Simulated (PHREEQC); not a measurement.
Consider water at 20 °C with 0.0039 mol NaH2PO4, 0.03 mol Na2CO3 and 0.0067 mol KCl per kg of water. Closed to the air; pH follows from the charge balance.

Computed with PHREEQC (ion-association model, phreeqc.dat).

### Question
The ionic strength comes out as 0.0872 mol/kgw. What activity coefficients do NaHPO4-, NaCO3-, Cl-, OH-, CO3-2 get?

### Answer
NaHPO4- 0.80, NaCO3- 0.79, Cl- 0.78, OH- 0.77, CO3-2 0.41.

This is a speciation only: nothing precipitates in the calculation. Complexes and solids missing from the database can't appear.
